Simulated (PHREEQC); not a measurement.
Predominance of As at 25 °C: total As 5e-06 mol/kgw, in an inert sodium salt; pH is set by adding NaOH or an inert acid, and the ionic strength runs from 0.10 to 0.24 mol/kgw over the map. No CO2 enters from the air. The second axis is pe, inside the stability field of water, with full redox equilibrium. The run lets Arsenolite, As_native precipitate or redissolve, and no other solid.  Each point names the form that holds most of the As.

All values are PHREEQC results (ion-association model, wateq4f.dat), not measurements.

Task: Which form predominates at each of these points? (1) pH 1, pe 0 (Eh 0.00 V); (2) pH 9, pe 8 (Eh 0.47 V); (3) pH 4, pe 3 (Eh 0.18 V).

Result: (1) As_native (solid); (2) HAsO4-2; (3) H3AsO3 (aq).

Phases and species missing from the database can't appear, and slow reactions may keep a real system off this map.
